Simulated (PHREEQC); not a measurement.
Solution (25 °C): 0.14 mol ZnCl2, 0.003 mol BaCl2 and 0.0058 mol MnSO4 per kg of water. It is in equilibrium with CO2 at log p = -3.4 (atm). Otherwise closed; pH follows from the charge balance.

Model: ion-association model, wateq4f.dat, run in PHREEQC.

The pH comes out as 4.88 and the ionic strength comes out as 0.385 mol/kgw. The activity of water is 0.993.

| species | molality | activity | log γ |
|---|---|---|---|
| Cl- | 0.257 | 0.170 | -0.179 |
| Zn+2 | 0.113 | 0.0304 | -0.569 |
| ZnCl+ | 0.0208 | 0.0139 | -0.174 |
| Mn+2 | 0.00445 | 0.00120 | -0.569 |
| ZnSO4 | 0.00326 | 0.00356 | 0.038 |
| Ba+2 | 0.00285 | 0.000672 | -0.627 |
| ZnCl2 | 0.00227 | 0.00248 | 0.038 |
| SO4-2 | 0.00219 | 0.000499 | -0.642 |
| MnCl+ | 0.00119 | 0.000831 | -0.157 |
| ZnCl3- | 0.000705 | 0.000472 | -0.174 |

No solid was allowed to form. Saturation is exceeded, for instance for Barite; the values hold only as long as no solid forms.
